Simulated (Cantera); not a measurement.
A Cantera script and what it prints.

```python
import numpy as np
import cantera as ct

gas_names = """
    F FO FO2 F2 F2O FS2F,fluorodisu O O2 O3 S SF SF2 SF3 SF4 SF5 SF6 SO SOF2 SO2 SO2F2 SO3 S2
    S2F2,thiothiony S2O S8
""".split()
cond_names = """
    S(cr1) S(cr2) S(L)
""".split()


# ... load() reads the species with a 1 bar reference pressure and builds the phases ...
atoms = {
    'SF6': {'S': 1, 'F': 6},
    'O2': {'O': 2},
}
top_T = {}  # K; cautious upper limits of use, not melting points


# ... equilibrate(T, P, feed) seeds the gas with the atoms and calls Mixture.equilibrate('TP', solver="vcs", rtol=1e-11, max_steps=5000) ...
results = []
feed = {'SF6': 1, 'O2': 0.39}  # mol
P = 22  # Pa
for T in [750, 775, 800, 825, 850, 875, 900, 925]:
    mix = equilibrate(T, P, feed)
    results.append((T, P, feed, dict(zip(mix.species_names, mix.species_moles))))
    x = sorted(zip(gas.X, gas.species_names), reverse=True)
    print(f"T = {T:g} K  P = {P:g} Pa  gas = {mix.phase_moles(0):.4g} mol")
    print("   x: " + "  ".join(f"{s} {v:.3e}" for v, s in x if v > 0.0001))
    print("   condensed (mol): " + ("  ".join(f"{mix.phase(i).name} {mix.phase_moles(i):.4g}"
          for i in range(1, mix.n_phases) if mix.phase_moles(i) > 1e-12) or "none"))
```

Result:

```
T = 750 K  P = 22 Pa  gas = 1.39 mol
   x: SF6 7.194e-01  O2 2.805e-01
   condensed (mol): none
T = 775 K  P = 22 Pa  gas = 1.39 mol
   x: SF6 7.193e-01  O2 2.805e-01  F 1.393e-04
   condensed (mol): none
T = 800 K  P = 22 Pa  gas = 1.39 mol
   x: SF6 7.192e-01  O2 2.804e-01  F 2.985e-04
   condensed (mol): none
T = 825 K  P = 22 Pa  gas = 1.391 mol
   x: SF6 7.189e-01  O2 2.803e-01  F 6.107e-04  SO2F2 1.529e-04
   condensed (mol): none
T = 850 K  P = 22 Pa  gas = 1.391 mol
   x: SF6 7.185e-01  O2 2.800e-01  F 1.198e-03  SO2F2 3.000e-04
   condensed (mol): none
T = 875 K  P = 22 Pa  gas = 1.392 mol
   x: SF6 7.176e-01  O2 2.795e-01  F 2.260e-03  SO2F2 5.660e-04
   condensed (mol): none
T = 900 K  P = 22 Pa  gas = 1.394 mol
   x: SF6 7.162e-01  O2 2.787e-01  F 4.115e-03  SO2F2 1.030e-03
   condensed (mol): none
T = 925 K  P = 22 Pa  gas = 1.398 mol
   x: SF6 7.137e-01  O2 2.772e-01  F 7.249e-03  SO2F2 1.815e-03
   condensed (mol): none
```

Method: chemical equilibrium by Gibbs-energy minimisation in Cantera with the NASA 1993 tables (ideal gas, pure condensed phases).
